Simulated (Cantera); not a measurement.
An isothermal, constant-pressure homogeneous reactor starts with 27.3 % CH4, 70.9 % CO2, 1.88 % N2, at 1825 K and 760 Torr.

Model: GRI-Mech 3.0 (53 species, 325 reactions), integrated in Cantera.

x: mole fraction; the columns are a selection and need not sum to one.

```
t (s)        x CH4  x CO2     x H2     x HO2    x CH2O      x O2
--------  --------  -----  -------  --------  --------  --------
4.00e-5      0.269  0.708  0.00165    <1e-12   1.31e-5  1.33e-12
8.25e-5      0.264  0.706  0.00543    <1e-12   5.51e-5  3.85e-12
0.000170     0.247  0.699   0.0192  1.22e-12  0.000122  1.58e-11
0.000350     0.210  0.675   0.0543  2.46e-12  0.000126  7.48e-11
0.000722     0.162  0.629    0.101  4.38e-12   8.81e-5  2.51e-10
0.00149          …      …    0.131  6.79e-12         …  6.49e-10
0.00307     0.0634  0.458    0.125  9.46e-12   4.70e-5   1.52e-9
0.00632     0.0267  0.341   0.0931  1.29e-11   3.91e-5   3.69e-9
0.0130      0.0109  0.260   0.0853  1.57e-11   2.51e-5   6.83e-9
0.0269     0.00854  0.211    0.108  9.78e-12   1.23e-5   5.50e-9
0.0554           …      …        …  5.54e-12         …         …
0.114      0.00452  0.139    0.163  3.49e-12   2.20e-6   3.64e-9
0.235      0.00183  0.122    0.181  2.63e-12   6.63e-7   3.48e-9
0.485     0.000170  0.117    0.187  2.42e-12   9.11e-8   3.39e-9
1.00       1.18e-7  0.117    0.187  2.52e-12   4.07e-8   3.58e-9
```

Question: Complete the blanks.

Answer: 
- 0.00149, x CH4: 0.111
- 0.00149, x CO2: 0.559
- 0.00149, x CH2O: 6.17e-5
- 0.0554, x CH4: 0.00692
- 0.0554, x CO2: 0.170
- 0.0554, x H2: 0.136
- 0.0554, x CH2O: 5.53e-6
- 0.0554, x O2: 4.19e-9
